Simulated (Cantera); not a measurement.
Feed: 1 mol Cu2O, 0.78 mol C, 10 mol N2, 1.2 mol CO, held at 1.65 Torr.

These are equilibrium values from Cantera (NASA tables, ideal gas, pure condensed phases), not measurements of a reactor. Candidate condensed phases: C, Cu, CuO, Cu2O; 27 gas species. Kinetics and transport are ignored. All values below are at 2275 °C.

Base state: N2 0.707, Cu 0.141, CO 0.137, O 0.00967, CO2 0.00337, NO 0.00128, O2 0.000616, CuO 1.15e-5 (mole fractions); condensed: gas only.

Task: What changes in the equilibrium state with this change: N2 from 10 to 0.1 mol?

Result: 
```
species   before    after
-------  -------  -------
Cu         0.141    0.478
CO         0.137    0.449
CO2      0.00337   0.0245
N2         0.707   0.0236
O        0.00967   0.0214
Cu2      3.30e-6  3.77e-5
CuO      1.15e-5  8.63e-5
```
